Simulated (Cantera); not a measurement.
## Reactions in the system H-O-V

Cantera with NASA thermochemical tables; ideal gases at 1 bar, condensed phases pure. Values are per mole of reaction as written; species without (g) are pure solids or liquids, kept so even where they would boil at 1 bar. VO: taken at fixed stoichiometry.

OH(g) + 2 VO ⇌ H(g) + V2O3

| T (K) | ΔH° (kJ) | ΔS° (J/K) | ΔG° (kJ) | log10 K |
|---|---|---|---|---|
| 300 | -176.6 | -49.0 | -161.9 | 28.19 |
| 575 | -173.9 | -42.8 | -149.3 | 13.56 |
| 650 | -173.0 | -41.4 | -146.1 | 11.74 |
| 725 | -172.2 | -40.2 | -143.0 | 10.31 |
| 800 | -171.4 | -39.2 | -140.1 | 9.15 |
| 875 | -170.8 | -38.4 | -137.2 | 8.19 |
| 950 | -170.2 | -37.8 | -134.3 | 7.38 |
| 1025 | -169.7 | -37.2 | -131.5 | 6.70 |
| 1100 | -169.2 | -36.8 | -128.7 | 6.11 |
| 1175 | -168.7 | -36.4 | -126.0 | 5.60 |
